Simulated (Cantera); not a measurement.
A perfectly stirred reactor is fed with C2H4 : O2 : N2 = 1 : 3.45 : 13 (molar parts), at 8250 Torr; it is adiabatic with a 575 K inlet, and is followed from long to short residence time, starting on the burning branch (τ in s: 0.038, 0.019, 0.0093, 0.0046, 0.0023, 0.0011, 0.00055, 0.00027, 0.00013, 6.6e-05, 3.2e-05, 1.6e-05).

Model: GRI-Mech 3.0 (53 species, 325 reactions), integrated in Cantera. GRI-Mech 3.0 was tuned for natural gas; its chemistry of ethylene as a main component is partial and can be far from experiment.

**Question.** What does this change do: O2 3.45 to 2.7 parts?

**Answer.** 
| quantity | before | after |
|---|---|---|
| blow-out, bracketed by the residence times tried | burning at 16.0 µs, the shortest tried | burning at 16.0 µs, the shortest tried |
| x(C2H4) at τ = 38.0 ms | 3.05e-7 | 8.43e-7 |
| x(O2) at τ = 38.0 ms | 0.0250 | 0.000369 |
| x(H2) at τ = 38.0 ms | 0.00104 | 0.00661 |
| x(C2H2) at τ = 38.0 ms | 3.76e-7 | 6.25e-6 |
| x(O) at τ = 38.0 ms | 0.000569 | 4.63e-5 |
| x(C2H4) at τ = 0.550 ms | 1.58e-5 | 2.25e-5 |
| x(O2) at τ = 0.550 ms | 0.0295 | 0.00311 |
| x(H2) at τ = 0.550 ms | 0.00165 | 0.00776 |
| x(C2H2) at τ = 0.550 ms | 1.45e-5 | 5.56e-5 |
| x(O) at τ = 0.550 ms | 0.000963 | 0.000367 |
